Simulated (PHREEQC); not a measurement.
PHREEQC input (ion-association model, phreeqc.dat):

```
SOLUTION 1
  temp 25
  units mol/kgw
  pH 7 charge
  Br 0.59
  Na 0.59
END
```

Output:

```
Initial solution 1.

-----------------------------Solution composition------------------------------

	Elements           Molality       Moles

	Br                5.900e-01   5.900e-01
	Na                5.900e-01   5.900e-01

----------------------------Description of solution----------------------------

                                       pH  =   6.958      Charge balance
                                       pe  =   4.000
    Specific Conductance (µS/cm,  25°C)  = 51336
                        Density (g/cm³)  =   1.04247
                               Volume (L)  =   1.01750
                        Activity of water  =   0.980
                 Ionic strength (mol/kgw)  =   5.900e-01
                       Mass of water (kg)  =   1.000e+00
                 Total alkalinity (eq/kg)  =  -1.241e-17
                       Temperature (°C)  =  25.00
                  Electrical balance (eq)  =   8.320e-14
 Percent error, 100*(Cat-|An|)/(Cat+|An|)  =   0.00
                               Iterations  =   4
                                  Total H  = 1.110124e+02
                                  Total O  = 5.550622e+01

----------------------------Distribution of species----------------------------

                                               Log       Log       Log    mole V
   Species          Molality    Activity  Molality  Activity     Gamma  cm³/mol

   H+              1.453e-07   1.102e-07    -6.838    -6.958    -0.120      0.00
   OH-             1.453e-07   8.997e-08    -6.838    -7.046    -0.208     -2.77
   H2O             5.551e+01   9.799e-01     1.744    -0.009     0.000     18.07
Br            5.900e-01
   Br-             5.900e-01   3.531e-01    -0.229    -0.452    -0.223     25.19
H(0)          1.502e-25
   H2              7.511e-26   8.604e-26   -25.124   -25.065     0.059     28.61
Na            5.900e-01
   Na+             5.900e-01   4.229e-01    -0.229    -0.374    -0.145     -0.56
   NaOH            3.321e-18   3.804e-18   -17.479   -17.420     0.059     (0)
O(0)          0.000e+00
   O2              0.000e+00   0.000e+00   -42.326   -42.267     0.059     30.40

------------------------------Saturation indices-------------------------------

  Phase               SI** log IAP   log K(298 K,   1 atm)

  H2(g)           -21.96    -25.07   -3.10  H2
  H2O(g)           -1.51     -0.01    1.50  H2O
  O2(g)           -39.37    -42.27   -2.89  O2

**For a gas, SI = log10(fugacity). Fugacity = pressure * phi / 1 atm.
  For ideal gases, phi = 1.
```

This is a speciation only: nothing precipitates in the calculation. Rows of some solids may be left out of the saturation table. The pe isn't typed and stays at its default of 4, so the indices of metals, sulfur and redox gases mean little.
